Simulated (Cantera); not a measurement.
A perfectly stirred reactor is fed with C₂H₆ : O₂ : N₂ = 0.029 : 0.021 : 1 (molar parts), equivalence ratio 4.8, at 9.87 atm; it is held at 1125 K, and followed from long to short residence time.

Computed with Cantera and GRI-Mech 3.0 (53 species, 325 reactions). GRI-Mech 3.0 stops at C3 and has no aromatics, soot or wall deposition, so with more carbon than oxygen in the feed, carbon stays in small species such as C2H2 where larger ones or solid carbon would form. The temperature is held fixed by assumption; the heat of reaction is taken as removed at once.

Predict: x(C₂H₆) at τ = 8.20 s; x(O₂) at τ = 8.20 s; x(HO₂) at τ = 8.20 s; x(C₂H₆) at τ = 30.0 ms; x(O₂) at τ = 30.0 ms; x(O) at τ = 30.0 ms; x(HO₂) at τ = 30.0 ms.


```
Quantity                  Result
----------------------  --------
x(C₂H₆) at τ = 8.20 s   0.000897
x(O₂) at τ = 8.20 s      9.64e-5
x(HO₂) at τ = 8.20 s     9.45e-8
x(C₂H₆) at τ = 30.0 ms   0.00507
x(O₂) at τ = 30.0 ms     0.00182
x(O) at τ = 30.0 ms      9.69e-9
x(HO₂) at τ = 30.0 ms    1.14e-5
```
